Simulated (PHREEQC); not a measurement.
## Geothermal or formation water (model solution)

Model water analysis in mmol/kgw, 60 °C, pH 6.55, pe 1.2:

```json
[
 {"constituent": "Na", "mmol/kgw": "586"},
 {"constituent": "K", "mmol/kgw": "2.6"},
 {"constituent": "Ca", "mmol/kgw": "9.03"},
 {"constituent": "Mg", "mmol/kgw": "7.43"},
 {"constituent": "Cl", "mmol/kgw": "570"},
 {"constituent": "S(6)", "mmol/kgw": "16.5"},
 {"constituent": "Alkalinity (meq/kgw)", "mmol/kgw": "1.31"},
 {"constituent": "Sr", "mmol/kgw": "1.22"}
]
```

Valence states are taken as typed.

Model: ion-association model, phreeqc.dat, run in PHREEQC.

```yaml
ionic_strength: 0.629 mol/kgw
activity_of_water: 0.980
specific_conductance: 96100 µS/cm
density: 1.008 g/cm³
charge_balance_error: 1.6 %
```

```json
[
 {"species": "Na+", "molality": "0.580", "activity": "0.405", "log γ": "-0.156"},
 {"species": "Cl-", "molality": "0.570", "activity": "0.351", "log γ": "-0.210"},
 {"species": "SO4-2", "molality": "0.00897", "activity": "0.00152", "log γ": "-0.770"},
 {"species": "Ca+2", "molality": "0.00842", "activity": "0.00193", "log γ": "-0.641"},
 {"species": "Mg+2", "molality": "0.00626", "activity": "0.00165", "log γ": "-0.579"},
 {"species": "NaSO4-", "molality": "0.00568", "activity": "0.00377", "log γ": "-0.178"},
 {"species": "K+", "molality": "0.00256", "activity": "0.00156", "log γ": "-0.215"},
 {"species": "MgSO4", "molality": "0.00114", "activity": "0.00132", "log γ": "0.063"},
 {"species": "Sr+2", "molality": "0.00111", "activity": "0.000251", "log γ": "-0.647"},
 {"species": "HCO3-", "molality": "0.00109", "activity": "0.000722", "log γ": "-0.178"},
 {"species": "CaSO4", "molality": "0.000571", "activity": "0.000660", "log γ": "0.063"}
]
```

Precipitation was switched off in this run. Saturation is exceeded, for instance for Celestite; the values hold only as long as no solid forms. At this temperature some constants are extrapolated from 25 °C, and those without enthalpy data are left unchanged.
